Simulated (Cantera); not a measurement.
# Premixed flame

A freely propagating, adiabatic, planar premixed flame of C2H6 : O2 : N2 = 1 : 4.73 : 13.2 (molar parts), unburnt at 598 K and 3.90 bar; multicomponent+Soret transport, grid criteria slope 0.08 and curve 0.16, no radiation.

Detailed kinetics in Cantera: GRI-Mech 3.0 (53 species, 325 reactions). Burning velocities carry a grid error of a few per cent, more on coarse grids.

```tsv
z (mm)	T (K)	u (m/s)	x C2H6	x O2	x C2H	x CO	x H2	x C2H4
-0.246	598	1.18	0.0528	0.250	<1e-8	8.66e-6	0.000522	7.28e-7
-0.164	600	1.19	0.0528	0.249	<1e-8	6.43e-5	0.00124	6.85e-6
-0.123	608	1.20	0.0527	0.249	<1e-8	0.000287	0.00211	3.81e-5
-0.0821	658	1.31	0.0518	0.244	<1e-8	0.00191	0.00386	0.000353
-0.0411	988	2.00	0.0394	0.210	<1e-8	0.0142	0.00754	0.00353
-0.0205	1385	2.86	0.0181	0.168	1.43e-8	0.0318	0.0102	0.00628
0	1796	3.76	0.00143	0.119	9.93e-7	0.0511	0.0106	0.00305
0.0205	1987	4.17	6.10e-6	0.0908	7.41e-7	0.0494	0.00742	0.000178
0.0411	2066	4.32	<1e-8	0.0800	4.20e-8	0.0385	0.00561	3.65e-6
0.0821	2166	4.49	<1e-8	0.0722	<1e-8	0.0249	0.00470	<1e-8
0.164	2275	4.68	<1e-8	0.0673	<1e-8	0.0150	0.00355	<1e-8
0.328	2362	4.83	<1e-8	0.0645	<1e-8	0.00907	0.00219	<1e-8
0.657	2406	4.91	<1e-8	0.0632	<1e-8	0.00586	0.00145	<1e-8
```
x: mole fraction of selected species; z is measured from the peak of heat release.

| Property | Result |
|---|---|
| laminar burning velocity | 118 cm/s |
| thermal thickness | 0.0821 mm |
| peak x(C2H) | 1.47e-6 |
| peak x(CO) | 0.0531 |
| peak x(H2) | 0.0110 |
| peak x(C2H4) | 0.00633 |
